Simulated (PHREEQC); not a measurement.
**Leach liquor: speciation**

Consider water at 20 °C with 0.4 mol HCl, 0.00035 mol LiCl and 0.0012 mol MgSO4 per kg of water. Closed to the air; pH follows from the charge balance.

Model: ion-association model, wateq4f.dat, run in PHREEQC.

Each row changes one thing in this solution. This is a speciation only: nothing precipitates in the calculation.

```tsv
case	pH	HSO4- (mol/kgw)	SO4-2 (mol/kgw)	MgSO4 (mol/kgw)	LiSO4- (mol/kgw)	SI of Epsomite (MgSO4:7H2O)	SI of Brucite (Mg(OH)2)
as made	0.51	0.00108	0.000121	1.86e-6	4.31e-8	-5.87	-19.61
HCl from 0.4 to 0.2 mol/kgw	0.80	0.00101	0.000182	4.31e-6	8.34e-8	-5.50	-18.97
HCl replaced by AlCl3 at the same molality	3.06	?	9.55e-5	?	?	-6.18	-14.34
HCl from 0.4 to 2 mol/kgw	-0.16	0.00115	4.67e-5	3.25e-7	?	-6.64	-20.89
temperature from 20 to 5 °C	0.51	0.00105	0.000153	1.63e-6	5.61e-8	-5.63	-20.69
```

### Question
Complete the blanks.

### Answer

- HCl replaced by AlCl3 at the same molality, HSO4- (mol/kgw): 1.30e-6
- HCl replaced by AlCl3 at the same molality, MgSO4 (mol/kgw): 6.37e-7
- HCl replaced by AlCl3 at the same molality, LiSO4- (mol/kgw): 1.62e-8
- HCl from 0.4 to 2 mol/kgw, LiSO4- (mol/kgw): 8.64e-9

The ionic strength passes 0.7 mol/kgw, the rough limit of the ion-association models, in HCl replaced by AlCl3 at the same molality; HCl from 0.4 to 2 mol/kgw. Complexes and solids missing from the database can't appear. At this temperature some constants are extrapolated from 25 °C, and those without enthalpy data are left unchanged.
